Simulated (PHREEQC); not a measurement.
Dissolve 0.0013 mol/kgw NaH2PO4, 0.06 mol/kgw K2HPO4 and 0.08 mol/kgw KCl at 70 °C. Closed to the air; pH follows from the charge balance.

Model: ion-association model, phreeqc.dat, run in PHREEQC.

Each row changes one thing in this solution. This is a speciation only: nothing precipitates in the calculation.

```
case                                            pH  ionic strength (mol/kgw)  HPO4-2 (mol/kgw)  KHPO4- (mol/kgw)  H2PO4- (mol/kgw)  NaHPO4- (mol/kgw)  SI of Sylvite (KCl)  SI of Halite (NaCl)
--------------------------------------  ----------  ------------------------  ----------------  ----------------  ----------------  -----------------  -------------------  -------------------
as made                                       8.24                     0.252            0.0549           0.00486           0.00142            3.36e-5                -3.24                -5.91
0.03 mol/kgw CO2 added                        6.77                     0.231            0.0327           0.00302        (withheld)            2.07e-5                -3.23                -5.90
NaH2PO4 from 0.0013 to 0.00195 mol/kgw        8.08                     0.252            0.0550           0.00486           0.00203            5.04e-5                -3.24           (withheld)
temperature from 70 to 75 °C                  8.22                     0.252            0.0550           0.00479           0.00143            3.31e-5                -3.27                -5.92
K2HPO4 left out                         (withheld)                    0.0813           1.69e-5           9.51e-7           0.00128            1.58e-8           (withheld)                -5.81
0.013 mol/kgw TMAH added                     10.25                     0.282            0.0497        (withheld)           1.21e-5            2.93e-5                -3.25                -5.92
```

**Question.** Fill in the missing entries.

**Answer.** 
- 0.03 mol/kgw CO2 added, H2PO4- (mol/kgw): 0.0256
- NaH2PO4 from 0.0013 to 0.00195 mol/kgw, SI of Halite (NaCl): -5.73
- K2HPO4 left out, pH: 4.91
- K2HPO4 left out, SI of Sylvite (KCl): -3.52
- 0.013 mol/kgw TMAH added, KHPO4- (mol/kgw): 0.00421

Complexes and solids missing from the database can't appear. Constants without temperature data keep their 25 °C values here.
